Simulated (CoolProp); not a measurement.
The fluid at 411.06 K and 0.376 MPa (stagnation) flows isentropically through a choked orifice. The same conditions are run with several fluids, on thermodynamics alone (safety and materials aside).

Values from CoolProp's reference Helmholtz-energy equation of state of each fluid (acetone: Lemmon 2006; R227EA: Lemmon 2016; propylene: Lemmon 2013; ammonia: Gao 2020; chlorine: Thol 2021).

```csv
fluid,throat to inlet pressure ratio,mass flux (kg/(m² s)),throat temperature (K)
acetone,0.591,999,(withheld)
R227EA,0.598,1660,(withheld)
propylene,0.582,839,(withheld)
ammonia,0.548,560,(withheld)
chlorine,(withheld),(withheld),(withheld)
```

**Question.** What belongs in the gaps?

**Answer.** 
- acetone, throat temperature (K): 390.1
- R227EA, throat temperature (K): 399.7
- propylene, throat temperature (K): 388.1
- ammonia, throat temperature (K): 360.4
- chlorine, throat to inlet pressure ratio: 0.544
- chlorine, mass flux (kg/(m² s)): 1150
- chlorine, throat temperature (K): 355.4
